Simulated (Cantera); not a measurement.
Feed: 1 mol TiO2, 0.76 mol C, 3.9 mol N2, 3.4 mol CH4, 0.0036 mol CO2, equilibrated at 10.0 mbar.

Cantera equilibrium calculation (NASA polynomials, part measured and part estimated; ideal gas, pure solids and liquids). Candidate condensed phases: C, C6H6, C7H8, C8H18, H2O, Ti, TiC, TiN, TiO, TiO2, Ti2O3, Ti3O5, Ti4O7; 139 gas species. TiN, TiC: taken at fixed stoichiometry. Condensed phases not in the tables: solid solutions among these carbides, nitrides and lower oxides. Kinetics and transport are ignored.

log p: log10 of the partial pressure in bar; n: condensed amount in mol.

| T (K) | log p H2 | log p N2 | log p CO | log p H | log p HCN | log p C2H2 (acetylene) | log p HNC | n C(graphite) | n TiN(s) | n TiC(s) |
|---|---|---|---|---|---|---|---|---|---|---|
| 1348 | -2.25 | -2.56 | -2.78 | -6.76 | -5.90 | -8.17 | -7.91 | 2.15 | 1.00 | 0 |
| 1448 | -2.27 | -2.51 | -2.80 | ? | ? | ? | ? | 1.15 | 0 | 1.00 |
| 1548 | -2.27 | -2.51 | -2.80 | -5.65 | -5.23 | -7.08 | -6.93 | 1.15 | 0 | 1.00 |
| 1648 | -2.27 | -2.51 | -2.80 | ? | ? | ? | ? | 1.14 | 0 | 1.00 |
| 1748 | -2.27 | -2.51 | -2.80 | -4.78 | -4.72 | -6.22 | -6.19 | 1.13 | 0 | 1.00 |
| 1848 | -2.28 | -2.52 | -2.80 | -4.41 | -4.51 | -5.86 | -5.88 | 1.11 | 0 | 1.00 |
| 1948 | -2.28 | -2.52 | -2.80 | -4.09 | -4.32 | -5.55 | -5.61 | 1.09 | 0 | 1.00 |
| 2048 | -2.29 | -2.52 | -2.80 | -3.79 | -4.15 | -5.26 | -5.36 | 1.05 | 0 | 1.000 |
| 2148 | -2.30 | -2.53 | -2.81 | -3.53 | -4.01 | -5.01 | -5.14 | 0.995 | 0 | 1.000 |
| 2248 | -2.31 | -2.53 | -2.81 | -3.29 | -3.88 | -4.79 | -4.95 | 0.926 | 0 | 1.000 |
| 2348 | -2.34 | -2.55 | -2.82 | -3.08 | -3.77 | -4.60 | -4.78 | 0.839 | 0 | 1.000 |
| 2448 | -2.38 | -2.56 | -2.83 | -2.89 | -3.68 | -4.44 | -4.63 | 0.732 | 0 | 0.999 |

Problem. Some entries are withheld; supply them.

Solution. 
- 1448, log p H: -6.17
- 1448, log p HCN: -5.53
- 1448, log p C2H2 (acetylene): -7.59
- 1448, log p HNC: -7.38
- 1648, log p H: -5.19
- 1648, log p HCN: -4.96
- 1648, log p C2H2 (acetylene): -6.62
- 1648, log p HNC: -6.54
